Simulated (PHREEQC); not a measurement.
Predominance of Fe at 25 °C: total Fe 0.003 mol/kgw, in an inert sodium salt; pH is set by adding NaOH or an inert acid, and the ionic strength runs from 0.11 to 0.25 mol/kgw over the map. No CO2 enters from the air. The second axis is pe, inside the stability field of water, with full redox equilibrium. Solids allowed: Goethite, Magnetite. Others were left out.  Each point names the form that holds most of the Fe.

The numbers come from PHREEQC with the ion-association model, wateq4f.dat.

Q: Which form predominates at each of these points? (1) pH 12, pe -8.5 (Eh -0.50 V); (2) pH 1, pe 6.5 (Eh 0.38 V); (3) pH 1, pe 17 (Eh 1.01 V); (4) pH 5, pe 12.5 (Eh 0.74 V); (5) pH 1, pe 0.5 (Eh 0.03 V).

A: (1) Magnetite (solid); (2) Fe+2; (3) Goethite (solid); (4) Goethite (solid); (5) Fe+2.

Phases and species missing from the database can't appear, and slow reactions may keep a real system off this map.  Solid Fe(OH)2 and iron metal are not in the database.
